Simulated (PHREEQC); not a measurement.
Part of a PHREEQC output (ion-association model, phreeqc.dat) (species under 1e-09 mol/kgw left out):

```
Initial solution 1.

-----------------------------Solution composition------------------------------

	Elements           Molality       Moles

	F                 7.786e-03   7.786e-03
	N(-3)             4.300e-05   4.300e-05
	P                 8.000e-05   8.000e-05

----------------------------Description of solution----------------------------

                                       pH  =   2.687      Charge balance
                                       pe  =   4.000
    Specific Conductance (µS/cm,  20°C)  = 749
                        Density (g/cm³)  =   0.99830
                               Volume (L)  =   1.00187
                        Activity of water  =   1.000
                 Ionic strength (mol/kgw)  =   2.200e-03
                       Mass of water (kg)  =   1.000e+00
                 Total alkalinity (eq/kg)  =  -7.823e-03
                       Temperature (°C)  =  20.00
                  Electrical balance (eq)  =  -9.682e-16
 Percent error, 100*(Cat-|An|)/(Cat+|An|)  =  -0.00
                               Iterations  =   8
                                  Total H  = 1.110206e+02
                                  Total O  = 5.550654e+01

----------------------------Distribution of species----------------------------

                                               Log       Log       Log    mole V
   Species          Molality    Activity  Molality  Activity     Gamma  cm³/mol

   H+              2.157e-03   2.056e-03    -2.666    -2.687    -0.021      0.00
   H2O             5.551e+01   9.998e-01     1.744    -0.000     0.000     18.05
F             7.786e-03
   HF              5.606e-03   5.608e-03    -2.251    -2.251     0.000     12.26
   F-              2.094e-03   1.988e-03    -2.679    -2.702    -0.023     -1.37
   HF2-            4.319e-05   4.103e-05    -4.365    -4.387    -0.022     21.82
N(-3)         4.300e-05
   NH4+            4.300e-05   4.080e-05    -4.367    -4.389    -0.023     17.81
P             8.000e-05
   H2PO4-          6.295e-05   5.986e-05    -4.201    -4.223    -0.022     33.33
   H3PO4           1.705e-05   1.705e-05    -4.768    -4.768     0.000     47.12
   HPO4-2          2.152e-09   1.757e-09    -8.667    -8.755    -0.088      6.91

------------------------------Saturation indices-------------------------------

  Phase               SI** log IAP   log K(293 K,   1 atm)

  H2(g)           -13.41    -16.50   -3.09  H2
  H2O(g)           -1.63     -0.00    1.63  H2O
  NH3(g)          -13.01    -11.10    1.90  NH3
  O2(g)           -58.16    -61.02   -2.85  O2

**For a gas, SI = log10(fugacity). Fugacity = pressure * phi / 1 atm.
  For ideal gases, phi = 1.
```

**Question.** What share of the P does its main species hold, and what mean charge does dissolved P carry?

**Answer.** H2PO4- holds 79 % of the P; over all its species the charge per P is -0.79.

No solid was allowed to form. Rows of some solids may be left out of the saturation table. The pe isn't typed and stays at its default of 4, so the indices of metals, sulfur and redox gases mean little.
